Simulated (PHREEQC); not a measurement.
Acid mine or pickling water

Model water analysis in mmol/kgw, 25 °C, pH 3.05, pe 11.6:

| constituent | mmol/kgw |
|---|---|
| Na | 3.61 |
| K | 0.423 |
| Ca | 3.7 |
| Mg | 2.81 |
| Cl | 1.49 |
| S(6) | 8.93 |
| Al | 0.0547 |
| Fe(3) | 0.0298 |
| B | 0.375 |

Valence states are taken as typed.

Model: ion-association model, phreeqc.dat, run in PHREEQC.

Give the saturation index SI = log(IAP/K) of Hematite (Fe2O3), Gibbsite (Al(OH)3), Gypsum (CaSO4:2H2O), before anything precipitates. Which could form?

Hematite +9.58; Gibbsite -4.48; Gypsum -0.68. Supersaturated: Hematite. (pH 3.05.)
